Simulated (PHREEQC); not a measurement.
## Alkaline etch or developer: speciation

A solution holds 0.013 mol TMAH, 0.0088 mol CO2 and 0.0025 mol K2CO3 per kg of water, at 75 °C. Closed to the air; pH follows from the charge balance.

The numbers come from PHREEQC with the ion-association model, wateq4f.dat.

Each row changes one thing in this solution. This is a speciation only: nothing precipitates in the calculation.

| case | pH | ionic strength (mol/kgw) | HCO3- (mol/kgw) | CO3-2 (mol/kgw) | CO2 (mol/kgw) |
|---|---|---|---|---|---|
| as made | 9.84 | 0.0231 | 0.00619 | 0.00511 | 1.60e-6 |
| 0.0038 mol/kgw NH3 added | 9.85 | 0.0232 | 0.00616 | 0.00514 | 1.57e-6 |
| K2CO3 from 0.0025 to 0.00125 mol/kgw | 9.77 | 0.0196 | 0.00595 | 0.00410 | 1.81e-6 |
| temperature from 75 to 45 °C | [?] | 0.0242 | 0.00515 | 0.00615 | 7.17e-7 |
| K2CO3 replaced by KI at the same molality | [?] | 0.0186 | 0.00568 | 0.00312 | 2.16e-6 |

### Question
Some entries are withheld; supply them.

### Answer

- temperature from 75 to 45 °C, pH: 10.08
- K2CO3 replaced by KI at the same molality, pH: 9.68

Complexes and solids missing from the database can't appear. (CH3)4N+ isn't in the database: it is added as a free cation with an ion size of 4 Å. At this temperature some constants are extrapolated from 25 °C, and those without enthalpy data are left unchanged.
